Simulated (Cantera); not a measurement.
A Cantera script and what it prints.

```python
import numpy as np
import cantera as ct

gas_names = """
    C CF CF2 CF3 CF4 CH CHF3 CH2 CH2F2 CH3 CH3F CH4 C2 C2F2 C2F4 C2H C2HF C2H2,acetylene C2H2,vinylidene
    C2H3,vinyl C2H4 C2H5 C2H6 C3 C3H3,propargyl C3H4,allene C3H4,propyne C3H4,cyclo- C3H5,allyl
    C3H6,propylene C3H6,cyclo- C3H7,n-propyl C3H7,i-propyl C3H8 C4 C4H2 C4H4,1,3-cyclo- C4H6,butadiene
    C4H6,2-butyne C4H6,cyclo- C4H8,1-butene C4H8,cis2-buten C4H8,tr2-butene C4H8,isobutene C4H8,cyclo-
    C4H9,n-butyl C4H9,i-butyl C4H9,s-butyl C4H9,t-butyl C4H10,isobutane C4H10,n-butane C5 C5H6,1,3cyclo-
    C5H8,cyclo- C5H10,1-pentene C5H10,cyclo- C5H11,pentyl C5H11,t-pentyl C5H12,n-pentane C5H12,i-pentane
    CH3C(CH3)2CH3 C6H2 C6H5,phenyl C6H6 C6H10,cyclo- C6H12,1-hexene C6H12,cyclo- C6H13,n-hexyl
    C7H7,benzyl C7H8 C7H14,1-heptene C7H15,n-heptyl C7H16,n-heptane C8H8,styrene C8H10,ethylbenz
    C8H16,1-octene C8H17,n-octyl C8H18,isooctane C8H18,n-octane C9H19,n-nonyl C10H8,naphthale
    C10H21,n-decyl C12H9,o-bipheny C12H10,bipheny F F2 H HF H2 H2F2 H3F3 H4F4 H5F5 H6F6 H7F7 Si SiC SiC2
    SiC4H12 SiF SiF2 SiF3 SiF4 SiH SiHF3 SiH2 SiH2F2 SiH3 SiH3F SiH4 Si2 Si2C Si3
""".split()
cond_names = """
    C(gr) C6H6(L) C7H8(L) C8H18(L),n-octa Si(cr) Si(L) SiC(b)
""".split()


def load(file, names, dense=False):
    # The tables refer to 1 bar. Condensed volumes are neglected.
    table = {s.name: s for s in ct.Species.list_from_file(file)}
    out = []
    for n in names:
        d = dict(table[n].input_data)
        d["thermo"] = dict(d["thermo"], **{"reference-pressure": 1e5})
        if dense:
            d["equation-of-state"] = {"model": "constant-volume", "density": "1e6 g/cm^3"}
        out.append(ct.Species.from_dict(d))
    return out


gas = ct.Solution(thermo="ideal-gas", species=load("nasa_gas.yaml", gas_names))
cond = {s.name: ct.Solution(thermo="fixed-stoichiometry", species=[s], name=s.name)
        for s in load("nasa_condensed.yaml", cond_names, dense=True)}
atoms = {
    'SiF4': {'Si': 1, 'F': 4},
    'H2': {'H': 2},
    'C3H8': {'C': 3, 'H': 8},
}
top_T = {'C(gr)': 4500, 'SiC(b)': 3050}  # K; cautious upper limits of use, not melting points


def equilibrate(T, P, feed):
    n = {}
    for name, mol in feed.items():
        for a, k in atoms[name].items():
            n[a] = n.get(a, 0.0) + k * mol
    gas.TPX = T, P, n
    mass = sum(n.values()) * gas.mean_molecular_weight
    gas.equilibrate("TP")
    valid = [c for c in cond.values() if c.min_temp <= T <= top_T.get(c.name, c.max_temp)]
    mix = ct.Mixture([(gas, mass / gas.mean_molecular_weight)] + [(c, 0.0) for c in valid])
    mix.T, mix.P = T, P
    mix.equilibrate("TP", solver="gibbs", rtol=1e-10, max_steps=50000)
    return mix


results = []
feed = {'SiF4': 1, 'H2': 48, 'C3H8': 0.65}  # mol
for P in [100, 240, 560, 1300, 3200, 7500, 18000, 42000, 100000]:
    for T in [1875, 1900, 1925, 1950, 1975, 2000, 2025, 2050, 2075, 2100, 2125, 2150]:
        mix = equilibrate(T, P, feed)
        results.append((T, P, feed, dict(zip(mix.species_names, mix.species_moles))))

for T, P, feed, n in results:
    print(f"{T:7g} {P:10.4g}  " + (" + ".join(c for c in cond_names if n.get(c, 0) > 1e-12) or "gas only"))
```

Output:

```
   1875        100  C(gr) + SiC(b)
   1900        100  C(gr) + SiC(b)
   1925        100  C(gr) + SiC(b)
   1950        100  C(gr) + SiC(b)
   1975        100  C(gr) + SiC(b)
   2000        100  C(gr) + SiC(b)
   2025        100  C(gr) + SiC(b)
   2050        100  C(gr)
   2075        100  C(gr)
   2100        100  C(gr)
   2125        100  C(gr)
   2150        100  C(gr)
   1875        240  C(gr) + SiC(b)
   1900        240  C(gr) + SiC(b)
   1925        240  C(gr) + SiC(b)
   1950        240  C(gr) + SiC(b)
   1975        240  C(gr) + SiC(b)
   2000        240  C(gr) + SiC(b)
   2025        240  C(gr) + SiC(b)
   2050        240  C(gr) + SiC(b)
   2075        240  C(gr) + SiC(b)
   2100        240  C(gr)
   2125        240  C(gr)
   2150        240  C(gr)
   1875        560  C(gr) + SiC(b)
   1900        560  C(gr) + SiC(b)
   1925        560  C(gr) + SiC(b)
   1950        560  C(gr) + SiC(b)
   1975        560  C(gr) + SiC(b)
   2000        560  C(gr) + SiC(b)
   2025        560  C(gr) + SiC(b)
   2050        560  C(gr) + SiC(b)
   2075        560  C(gr) + SiC(b)
   2100        560  C(gr) + SiC(b)
   2125        560  C(gr) + SiC(b)
   2150        560  C(gr) + SiC(b)
   1875       1300  C(gr) + SiC(b)
   1900       1300  C(gr) + SiC(b)
   1925       1300  C(gr) + SiC(b)
   1950       1300  C(gr) + SiC(b)
   1975       1300  C(gr) + SiC(b)
   2000       1300  C(gr) + SiC(b)
   2025       1300  C(gr) + SiC(b)
   2050       1300  C(gr) + SiC(b)
   2075       1300  C(gr) + SiC(b)
   2100       1300  C(gr) + SiC(b)
   2125       1300  C(gr) + SiC(b)
   2150       1300  C(gr) + SiC(b)
   1875       3200  C(gr) + SiC(b)
   1900       3200  C(gr) + SiC(b)
   1925       3200  C(gr) + SiC(b)
   1950       3200  C(gr) + SiC(b)
   1975       3200  C(gr) + SiC(b)
   2000       3200  C(gr) + SiC(b)
   2025       3200  C(gr) + SiC(b)
   2050       3200  C(gr) + SiC(b)
   2075       3200  C(gr) + SiC(b)
   2100       3200  C(gr) + SiC(b)
   2125       3200  C(gr) + SiC(b)
   2150       3200  C(gr) + SiC(b)
   1875       7500  C(gr) + SiC(b)
   1900       7500  C(gr) + SiC(b)
   1925       7500  C(gr) + SiC(b)
   1950       7500  C(gr) + SiC(b)
   1975       7500  C(gr) + SiC(b)
   2000       7500  C(gr) + SiC(b)
   2025       7500  C(gr) + SiC(b)
   2050       7500  C(gr) + SiC(b)
   2075       7500  C(gr) + SiC(b)
   2100       7500  C(gr) + SiC(b)
   2125       7500  C(gr) + SiC(b)
   2150       7500  C(gr) + SiC(b)
   1875    1.8e+04  C(gr) + SiC(b)
   1900    1.8e+04  C(gr) + SiC(b)
   1925    1.8e+04  C(gr) + SiC(b)
   1950    1.8e+04  C(gr) + SiC(b)
   1975    1.8e+04  C(gr) + SiC(b)
   2000    1.8e+04  C(gr) + SiC(b)
   2025    1.8e+04  C(gr) + SiC(b)
   2050    1.8e+04  C(gr) + SiC(b)
   2075    1.8e+04  C(gr) + SiC(b)
   2100    1.8e+04  C(gr) + SiC(b)
   2125    1.8e+04  C(gr) + SiC(b)
   2150    1.8e+04  C(gr) + SiC(b)
   1875    4.2e+04  C(gr) + SiC(b)
   1900    4.2e+04  C(gr) + SiC(b)
   1925    4.2e+04  C(gr) + SiC(b)
   1950    4.2e+04  C(gr) + SiC(b)
   1975    4.2e+04  C(gr) + SiC(b)
   2000    4.2e+04  C(gr) + SiC(b)
   2025    4.2e+04  C(gr) + SiC(b)
   2050    4.2e+04  C(gr) + SiC(b)
   2075    4.2e+04  C(gr) + SiC(b)
   2100    4.2e+04  C(gr) + SiC(b)
   2125    4.2e+04  C(gr) + SiC(b)
   2150    4.2e+04  C(gr) + SiC(b)
   1875      1e+05  C(gr) + SiC(b)
   1900      1e+05  C(gr) + SiC(b)
   1925      1e+05  C(gr) + SiC(b)
   1950      1e+05  C(gr) + SiC(b)
   1975      1e+05  C(gr) + SiC(b)
   2000      1e+05  C(gr) + SiC(b)
   2025      1e+05  C(gr) + SiC(b)
   2050      1e+05  C(gr) + SiC(b)
   2075      1e+05  C(gr) + SiC(b)
   2100      1e+05  C(gr) + SiC(b)
   2125      1e+05  C(gr) + SiC(b)
   2150      1e+05  C(gr) + SiC(b)
```

Cantera equilibrium calculation (NASA polynomials, part measured and part estimated; ideal gas, pure solids and liquids). The tables' values for SiF2, SiF3 are old estimates.
